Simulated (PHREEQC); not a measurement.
Part of a PHREEQC output (ion-association model, phreeqc.dat) (species under 1e-09 mol/kgw left out):

```
Initial solution 1.

-----------------------------Solution composition------------------------------

	Elements           Molality       Moles

	F                 3.000e-01   3.000e-01
	K                 1.600e-01   1.600e-01

----------------------------Description of solution----------------------------

                                       pH  =   3.109      Charge balance
                                       pe  =   4.000
    Specific Conductance (µS/cm,  25°C)  = 14928
                        Density (g/cm³)  =   1.00555
                               Volume (L)  =   1.00651
                        Activity of water  =   0.993
                 Ionic strength (mol/kgw)  =   1.610e-01
                       Mass of water (kg)  =   1.000e+00
                 Total alkalinity (eq/kg)  =  -1.400e-01
                       Temperature (°C)  =  25.00
                  Electrical balance (eq)  =  -1.984e-14
 Percent error, 100*(Cat-|An|)/(Cat+|An|)  =  -0.00
                               Iterations  =   8
                                  Total H  = 1.111524e+02
                                  Total O  = 5.550622e+01

----------------------------Distribution of species----------------------------

                                               Log       Log       Log    mole V
   Species          Molality    Activity  Molality  Activity     Gamma  cm³/mol

   H+              9.645e-04   7.775e-04    -3.016    -3.109    -0.094      0.00
   H2O             5.551e+01   9.929e-01     1.744    -0.003     0.000     18.07
F             3.000e-01
   F-              1.178e-01   8.537e-02    -0.929    -1.069    -0.140     -0.97
   HF              9.592e-02   9.954e-02    -1.018    -1.002     0.016     12.50
   HF2-            4.312e-02   3.260e-02    -1.365    -1.487    -0.121     22.41
K             1.600e-01
   K+              1.600e-01   1.165e-01    -0.796    -0.933    -0.138      9.31

------------------------------Saturation indices-------------------------------

  Phase               SI** log IAP   log K(298 K,   1 atm)

  H2(g)           -14.27    -17.37   -3.10  H2
  H2O(g)           -1.51     -0.00    1.50  H2O
  O2(g)           -54.76    -57.65   -2.89  O2

**For a gas, SI = log10(fugacity). Fugacity = pressure * phi / 1 atm.
  For ideal gases, phi = 1.
```

### Question
What share of the F does its main species hold, and what mean charge does dissolved F carry?

### Answer
F- holds 39 % of the F; over all its species the charge per F is -0.54.

This is a speciation only: nothing precipitates in the calculation. Species that the database lacks are ignored. Rows of some solids may be left out of the saturation table. The pe isn't typed and stays at its default of 4, so the indices of metals, sulfur and redox gases mean little. The printed conductance leaves out ions that have no diffusion coefficient in the database.
